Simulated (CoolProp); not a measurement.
The fluid at 506.37 K and 0.259 MPa is throttled through a valve to 0.147 MPa with no heat exchange. The same conditions are run with several fluids, on thermodynamics alone (safety and materials aside).

The numbers come from the reference Helmholtz-energy equation of state of each fluid (propylene: Lemmon 2013; acetone: Lemmon 2006; n-nonane: Lemmon 2006; hydrogen sulfide: Lemmon 2006; normal hydrogen: Leachman 2009) in CoolProp.

Task: Rank propylene, acetone, n-nonane, hydrogen sulfide, normal hydrogen by temperature change (K), highest first.

Result: normal hydrogen (+0.1), propylene (-0.5), hydrogen sulfide (-0.6), acetone (-1.3), n-nonane (-1.7)

```csv
fluid,final density (kg/m³)
propylene,1.48
acetone,2.06
n-nonane,4.70
hydrogen sulfide,1.19
normal hydrogen,0.0703
```
